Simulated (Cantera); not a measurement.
A perfectly stirred reactor is fed with 5.13 % C2H6, 20.0 % O2, 74.9 % N2, at 3750 Torr; it is adiabatic with a 425 K inlet, and is followed from long to short residence time, starting on the burning branch (τ in s: 0.11, 0.047, 0.019, 0.008, 0.0033, 0.0014, 0.00056, 0.00023, 9.5e-05, 3.9e-05, 1.6e-05).

Detailed kinetics in Cantera: GRI-Mech 3.0 (53 species, 325 reactions).

Question: Predict: blow-out, bracketed by the residence times tried; x(C2H6) at τ = 0.110 s; x(O2) at τ = 0.110 s; x(H) at τ = 0.110 s; x(O) at τ = 0.110 s; x(H2O) at τ = 0.110 s; x(C2H6) at τ = 1.40 ms; x(O2) at τ = 1.40 ms; x(H) at τ = 1.40 ms; x(O) at τ = 1.40 ms; x(H2O) at τ = 1.40 ms.

Answer: 
| Quantity | Result |
|---|---|
| blow-out, bracketed by the residence times tried | burning at 39.0 µs, out at 16.0 µs |
| x(C2H6) at τ = 0.110 s | 5.89e-8 |
| x(O2) at τ = 0.110 s | 0.0193 |
| x(H) at τ = 0.110 s | 0.000115 |
| x(O) at τ = 0.110 s | 0.000270 |
| x(H2O) at τ = 0.110 s | 0.147 |
| x(C2H6) at τ = 1.40 ms | 3.77e-6 |
| x(O2) at τ = 1.40 ms | 0.0232 |
| x(H) at τ = 1.40 ms | 0.000508 |
| x(O) at τ = 1.40 ms | 0.000750 |
| x(H2O) at τ = 1.40 ms | 0.144 |
